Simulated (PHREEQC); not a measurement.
Part of a PHREEQC output (ion-association model, wateq4f.dat) (species under 1e-09 mol/kgw left out):

```
Initial solution 1.

-----------------------------Solution composition------------------------------

	Elements           Molality       Moles

	F                 1.800e-02   1.800e-02
	K                 3.241e-02   3.241e-02
	Ni                2.200e-03   2.200e-03
	P                 3.147e-02   3.147e-02
	S(6)              2.200e-03   2.200e-03

----------------------------Description of solution----------------------------

                                       pH  =   3.021      Charge balance
                                       pe  =   4.000
                        Activity of water  =   0.999
                 Ionic strength (mol/kgw)  =   4.080e-02
                       Mass of water (kg)  =   1.000e+00
                 Total alkalinity (eq/kg)  =  -1.706e-02
                       Temperature (°C)  =  50.00
                  Electrical balance (eq)  =  -1.517e-11
 Percent error, 100*(Cat-|An|)/(Cat+|An|)  =  -0.00
                               Iterations  =   9
                                  Total H  = 1.110924e+02
                                  Total O  = 5.564090e+01

----------------------------Distribution of species----------------------------

                                               Log       Log       Log    mole V
   Species          Molality    Activity  Molality  Activity     Gamma  cm³/mol

   H+              1.113e-03   9.533e-04    -2.953    -3.021    -0.067      0.00
   H2O             5.551e+01   9.985e-01     1.744    -0.001     0.000     18.23
F             1.800e-02
   HF              1.109e-02   1.119e-02    -1.955    -1.951     0.004     (0)
   F-              5.974e-03   4.885e-03    -2.224    -2.311    -0.087     (0)
   HF2-            2.900e-04   2.371e-04    -3.538    -3.625    -0.087     (0)
   H2F2            1.259e-04   1.271e-04    -3.900    -3.896     0.004     (0)
   NiF+            1.059e-04   8.742e-05    -3.975    -4.058    -0.083     (0)
K             3.241e-02
   K+              3.215e-02   2.633e-02    -1.493    -1.580    -0.087     (0)
   KSO4-           2.554e-04   2.128e-04    -3.593    -3.672    -0.079     (0)
   KHPO4-          1.039e-07   8.656e-08    -6.983    -7.063    -0.079     (0)
Ni            2.200e-03
   Ni+2            1.932e-03   8.969e-04    -2.714    -3.047    -0.333     (0)
   NiSO4           1.625e-04   1.641e-04    -3.789    -3.785     0.004     (0)
   NiF+            1.059e-04   8.742e-05    -3.975    -4.058    -0.083     (0)
   Ni(SO4)2-2      1.197e-08   5.558e-09    -7.922    -8.255    -0.333     (0)
P             3.147e-02
   H2PO4-          2.730e-02   2.275e-02    -1.564    -1.643    -0.079     (0)
   H3PO4           4.164e-03   4.204e-03    -2.380    -2.376     0.004     (0)
   HPO4-2          3.549e-06   1.686e-06    -5.450    -5.773    -0.323     (0)
   KHPO4-          1.039e-07   8.656e-08    -6.983    -7.063    -0.079     (0)
S(6)          2.200e-03
   SO4-2           1.626e-03   7.693e-04    -2.789    -3.114    -0.325     (0)
   KSO4-           2.554e-04   2.128e-04    -3.593    -3.672    -0.079     (0)
   NiSO4           1.625e-04   1.641e-04    -3.789    -3.785     0.004     (0)
   HSO4-           1.564e-04   1.293e-04    -3.806    -3.889    -0.083     (0)
   Ni(SO4)2-2      1.197e-08   5.558e-09    -7.922    -8.255    -0.333     (0)

------------------------------Saturation indices-------------------------------

  Phase               SI** log IAP   log K(323 K,   1 atm)

  Bunsenite        -8.10      2.99   11.09  NiO
  H2(g)           -14.04    -17.29   -3.25  H2
  H2O(g)           -0.91     -0.00    0.91  H2O
  Morenosite       -3.97     -6.17   -2.19  NiSO4:7H2O
  Ni(OH)2          -9.53      2.99   12.53  Ni(OH)2
  Ni3(PO4)2        -7.64    -38.94  -31.30  Ni3(PO4)2
  Ni4(OH)6SO4     -29.18      2.82   32.00  Ni4(OH)6SO4
  O2(g)           -47.32    -50.35   -3.03  O2
  Retgersite       -4.19     -6.16   -1.98  NiSO4:6H2O

**For a gas, SI = log10(fugacity). Fugacity = pressure * phi / 1 atm.
  For ideal gases, phi = 1.
```

Question: What share of the P does its main species hold, and what mean charge does dissolved P carry?

Answer: H2PO4- holds 87 % of the P; over all its species the charge per P is -0.87.

Precipitation was switched off in this run. H3PO4, which wateq4f.dat lacks, is added to it with the constant of phreeqc.dat. At this temperature some constants are extrapolated from 25 °C, and those without enthalpy data are left unchanged. The database has no phosphate complexes of Ni. Rows of some solids may be left out of the saturation table. The pe isn't typed and stays at its default of 4, so the indices of metals, sulfur and redox gases mean little. Solids whose constants lack an enthalpy keep their 25 °C log K in the table.
